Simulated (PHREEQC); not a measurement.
0.14 g of hydrous ferric oxide (600 m²/g; 0.2 weak and 0.005 strong sites per Fe, Dzombak-Morel constants, diffuse double layer) in 1 kg of water with 0.05 mol/kgw of an inert sodium salt and 2.4e-06 mol/kgw Ag2SO4 and 4.3e-07 mol/kgw CdCl2, at 25 °C; the pH is set by adding NaOH or the inert anion's acid. O2 is buffered at 0.21 atm. CO2 from the air is kept out. Precipitation was switched off in this run.

Computed with PHREEQC (ion-association model, wateq4f.dat).

Predict S sorbed (%) at pH = 6.5, 7.5, 9.


| pH | S sorbed (%) |
|---|---|
| 6.5 | 22.7 |
| 7.5 | 0.8 |
| 9 | 0.0 |
